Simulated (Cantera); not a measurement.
Feed: 1 mol Si3N4, a varied amount of F2, 9.9 mol N2, 0.69 mol H2O, held at 58.0 Pa.

Cantera equilibrium calculation (NASA polynomials, part measured and part estimated; ideal gas, pure solids and liquids). Candidate condensed phases: H2O, Si, SiO2, Si2N2O, Si3N4; 58 gas species. Mutual solubility and eutectic melting of coexisting phases are not modelled. The tables' values for SiF2, SiF3 are old estimates. The tables hold silica as quartz up to 1696 K and as liquid above; real silica turns to tridymite and cristobalite and melts near 1996 K. Equilibrium is a limit: real reactors are often held back by kinetics, nucleation or transport.

What condenses at these points (T in K, n(F2) in mol): (1198, 8.6); (1598, 6.5); (1348, 2.2); (1248, 15); (1148, 4.4); (1498, 4.4); (1798, 2.2); (1698, 11)?


```json
[
 {"T (K)": "1198", "n(F2) in mol": "8.6", "condensed phases": "gas only", "Si condensed (%)": "0.0"},
 {"T (K)": "1598", "n(F2) in mol": "6.5", "condensed phases": "SiO2", "Si condensed (%)": "3.1"},
 {"T (K)": "1348", "n(F2) in mol": "2.2", "condensed phases": "Si2N2O + Si3N4", "Si condensed (%)": "62.2"},
 {"T (K)": "1248", "n(F2) in mol": "15", "condensed phases": "gas only", "Si condensed (%)": "0.0"},
 {"T (K)": "1148", "n(F2) in mol": "4.4", "condensed phases": "SiO2 + Si2N2O", "Si condensed (%)": "27.1"},
 {"T (K)": "1498", "n(F2) in mol": "4.4", "condensed phases": "Si2N2O", "Si condensed (%)": "1.4"},
 {"T (K)": "1798", "n(F2) in mol": "2.2", "condensed phases": "Si", "Si condensed (%)": "7.4"},
 {"T (K)": "1698", "n(F2) in mol": "11", "condensed phases": "gas only", "Si condensed (%)": "0.0"}
]
```
